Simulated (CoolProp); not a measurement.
CF3OCH3 (HFE-143m) at several states: fugacity coefficient from the reference equation and from simpler models built on Tc = 377.9 K, pc = 3645 kPa, ω = 0.289; each cubic takes its own stable root.

Computed with CoolProp (reference Helmholtz-energy equation of state, Akasaka 2012).

| T (K) | p (kPa) | phase | reference |
|---|---|---|---|
| 308.3 | 7200 | liquid | 0.1128 |
| 277.1 | 87.1 | gas | 0.9726 |
| 345.1 | 248 | gas | 0.9653 |
| 394.2 | 26.4 | gas | 0.9977 |
| 312.8 | 145 | gas | 0.9710 |
| 350.9 | 292 | gas | 0.9616 |

Task: How far does each simpler model (Redlich-Kwong, Peng-Robinson) lie from the reference over these 6 states: mean and median of the absolute difference, and the worst?

Result: 
- Redlich-Kwong: mean 7.0 %, median 0.6 %, worst +39.3 % at 308.3 K and 7200 kPa
- Peng-Robinson: mean 0.7 %, median 0.2 %, worst +3.2 % at 308.3 K and 7200 kPa
